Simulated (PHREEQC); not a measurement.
PHREEQC input (ion-association model, phreeqc.dat):

```
SOLUTION 1
  temp 25
  units mmol/kgw
  pH 7 charge
  Cl 5.38
  Al 1.96
  N(5) 0.78
  Pb 0.14
END
```

Output (species under 1e-10 mol/kgw left out):

```
Initial solution 1.

-----------------------------Solution composition------------------------------

	Elements           Molality       Moles

	Al                1.960e-03   1.960e-03
	Cl                5.380e-03   5.380e-03
	N(5)              7.800e-04   7.800e-04
	Pb                1.400e-04   1.400e-04

----------------------------Description of solution----------------------------

                                       pH  =   3.964      Charge balance
                                       pe  =   4.000
    Specific Conductance (µS/cm,  25°C)  = 761
                        Density (g/cm³)  =   0.99733
                               Volume (L)  =   1.00300
                        Activity of water  =   1.000
                 Ionic strength (mol/kgw)  =   1.191e-02
                       Mass of water (kg)  =   1.000e+00
                 Total alkalinity (eq/kg)  =  -6.304e-18
                       Temperature (°C)  =  25.00
                  Electrical balance (eq)  =   4.286e-17
 Percent error, 100*(Cat-|An|)/(Cat+|An|)  =   0.00
                               Iterations  =  11
                                  Total H  = 1.110127e+02
                                  Total O  = 5.550868e+01

----------------------------Distribution of species----------------------------

                                               Log       Log       Log    mole V
   Species          Molality    Activity  Molality  Activity     Gamma  cm³/mol

   H+              1.197e-04   1.087e-04    -3.922    -3.964    -0.042      0.00
   OH-             1.044e-10   9.312e-11    -9.981   -10.031    -0.049     -4.02
   H2O             5.551e+01   9.999e-01     1.744    -0.000     0.000     18.07
Al            1.960e-03
   Al+3            1.846e-03   7.717e-04    -2.734    -3.113    -0.379    -41.83
   AlOH+2          1.084e-04   7.053e-05    -3.965    -4.152    -0.187    -27.53
   Al(OH)2+        5.662e-06   5.086e-06    -5.247    -5.294    -0.047     (0)
   Al(OH)3         6.876e-09   6.895e-09    -8.163    -8.161     0.001     (0)
   Al(OH)4-        1.335e-10   1.196e-10    -9.874    -9.922    -0.048     (0)
Cl            5.380e-03
   Cl-             5.363e-03   4.790e-03    -2.271    -2.320    -0.049     18.15
   PbCl+           1.670e-05   1.494e-05    -4.777    -4.826    -0.048      8.01
   PbCl2           1.131e-07   1.134e-07    -6.947    -6.945     0.001     34.97
   PbCl3-          4.823e-10   4.315e-10    -9.317    -9.365    -0.048     66.02
N(5)          7.800e-04
   NO3-            7.791e-04   6.940e-04    -3.108    -3.159    -0.050     29.56
   PbNO3+          8.986e-07   8.039e-07    -6.046    -6.095    -0.048     (0)
Pb            1.400e-04
   Pb+2            1.223e-04   7.832e-05    -3.913    -4.106    -0.193    -15.30
   PbCl+           1.670e-05   1.494e-05    -4.777    -4.826    -0.048      8.01
   PbNO3+          8.986e-07   8.039e-07    -6.046    -6.095    -0.048     (0)
   PbCl2           1.131e-07   1.134e-07    -6.947    -6.945     0.001     34.97
   PbOH+           1.571e-08   1.405e-08    -7.804    -7.852    -0.048     (0)
   PbCl3-          4.823e-10   4.315e-10    -9.317    -9.365    -0.048     66.02

------------------------------Saturation indices-------------------------------

  Phase               SI** log IAP   log K(298 K,   1 atm)

  Al(OH)3(a)       -2.02      8.78   10.80  Al(OH)3
  Gibbsite          0.67      8.78    8.11  Al(OH)3
  H2(g)           -15.98    -19.08   -3.10  H2
  H2O(g)           -1.50     -0.00    1.50  H2O
  O2(g)           -51.33    -54.22   -2.89  O2
  Pb(OH)2          -4.33      3.82    8.15  Pb(OH)2

**For a gas, SI = log10(fugacity). Fugacity = pressure * phi / 1 atm.
  For ideal gases, phi = 1.
```

This is a speciation only: nothing precipitates in the calculation. The solution is supersaturated, for example in Gibbsite (slow to form), so a real one may precipitate; this is no full list. Rows of some solids may be left out of the saturation table. The pe isn't typed and stays at its default of 4, so the indices of metals, sulfur and redox gases mean little.
